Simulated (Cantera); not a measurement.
An isothermal, constant-pressure homogeneous reactor starts with C₂H₆ : O₂ : N₂ = 0.027 : 0.021 : 1 (molar parts), equivalence ratio 4.5, at 1125 K and 750 Torr. Integrator tolerance rtol = 1e-08.

Model: GRI-Mech 3.0 (53 species, 325 reactions), integrated in Cantera. The temperature is held fixed by assumption; the heat of reaction is taken as removed at once.

Problem. What does this change do: temperature 1125 to 1348 K?

Solution. 
```csv
quantity,before,after
x(C₂H₆) at 1.00 s,0.000101 (gas-phase equilibrium 7.89e-7),1.28e-6 (gas-phase equilibrium 8.05e-8)
x(O₂) at 1.00 s,2.55e-6 (gas-phase equilibrium <1e-12),4.35e-6 (gas-phase equilibrium <1e-12)
x(CO) at 1.00 s,0.0186 (gas-phase equilibrium 0.0378),0.0215 (gas-phase equilibrium 0.0375)
x(CH₃) at 1.00 s,2.94e-7 (gas-phase equilibrium 3.39e-8),1.44e-6 (gas-phase equilibrium 3.14e-7)
x(H₂) at 1.00 s,0.0230 (gas-phase equilibrium 0.0532),0.0365 (gas-phase equilibrium 0.0643)
```

Problem. What does this change do: pressure from 750 Torr to 3750 Torr?

Solution. 
```
quantity                                             before                                     after
-----------------  ----------------------------------------  ----------------------------------------
x(C₂H₆) at 1.00 s  0.000101 (gas-phase equilibrium 7.89e-7)  0.000399 (gas-phase equilibrium 1.01e-6)
x(O₂) at 1.00 s      2.55e-6 (gas-phase equilibrium <1e-12)   1.02e-10 (gas-phase equilibrium <1e-12)
x(CO) at 1.00 s       0.0186 (gas-phase equilibrium 0.0378)     0.0155 (gas-phase equilibrium 0.0377)
x(CH₃) at 1.00 s    2.94e-7 (gas-phase equilibrium 3.39e-8)   1.47e-7 (gas-phase equilibrium 1.71e-8)
x(H₂) at 1.00 s       0.0230 (gas-phase equilibrium 0.0532)     0.0164 (gas-phase equilibrium 0.0516)
```

Problem. What does this change do: C2H6 0.027 to 0.003 parts?

Solution. 
| quantity | before | after |
|---|---|---|
| x(C₂H₆) at 1.00 s | 0.000101 (gas-phase equilibrium 7.89e-7) | <1e-12 (gas-phase equilibrium <1e-12) |
| x(O₂) at 1.00 s | 2.55e-6 (gas-phase equilibrium <1e-12) | 0.0102 (gas-phase equilibrium 0.0102) |
| x(CO) at 1.00 s | 0.0186 (gas-phase equilibrium 0.0378) | 8.16e-7 (gas-phase equilibrium 1.54e-10) |
| x(CH₃) at 1.00 s | 2.94e-7 (gas-phase equilibrium 3.39e-8) | <1e-12 (gas-phase equilibrium <1e-12) |
| x(H₂) at 1.00 s | 0.0230 (gas-phase equilibrium 0.0532) | 1.41e-8 (gas-phase equilibrium 2.11e-10) |
